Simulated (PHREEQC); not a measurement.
Predominance of Fe at 25 °C: total Fe 2e-05 mol/kgw, in an inert sodium salt; pH is set by adding NaOH or an inert acid, and the ionic strength runs from 0.0011 to 0.14 mol/kgw over the map. No CO2 enters from the air. The second axis is pe, inside the stability field of water, with full redox equilibrium. Only these solids could form: Hematite, Magnetite.  Each point names the form that holds most of the Fe.

Model: ion-association model, wateq4f.dat, run in PHREEQC.

Which form predominates at each of these points? (1) pH 13, pe -11 (Eh -0.65 V); (2) pH 11, pe 2 (Eh 0.12 V); (3) pH 1, pe 6 (Eh 0.35 V); (4) pH 12, pe -2 (Eh -0.12 V); (5) pH 1, pe 5 (Eh 0.30 V); (6) pH 11, pe -9 (Eh -0.53 V).

(1) Magnetite (solid); (2) Hematite (solid); (3) Fe+2; (4) Hematite (solid); (5) Fe+2; (6) Magnetite (solid).

Phases and species missing from the database can't appear, and slow reactions may keep a real system off this map.  Solid Fe(OH)2 and iron metal are not in the database.
